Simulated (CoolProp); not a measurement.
The fluid at 301.66 K and 0.0184 MPa (gas) is heated at constant pressure to 372.7 K. The same conditions are run with several fluids, on thermodynamics alone (safety and materials aside).

Model: reference Helmholtz-energy equation of state of each fluid (n-perfluorohexane: Gao 2022; R245fa: Akasaka 2015; c-C4F8 (RC318): Platzer 1990; diethyl ether: Thol 2014; hydrogen sulfide: Lemmon 2006), in CoolProp. The equations of Platzer and Polt are older, rougher fits.

Problem. Rank n-perfluorohexane, R245fa, c-C4F8 (RC318), diethyl ether, hydrogen sulfide by heat (kJ/kg), highest first.

Solution. diethyl ether (125), hydrogen sulfide (72.3), R245fa (66.3), n-perfluorohexane (62.1), c-C4F8 (RC318) (59.8)

| fluid | final density (kg/m³) |
|---|---|
| n-perfluorohexane | 2.02 |
| R245fa | 0.798 |
| c-C4F8 (RC318) | 1.19 |
| diethyl ether | 0.442 |
| hydrogen sulfide | 0.203 |
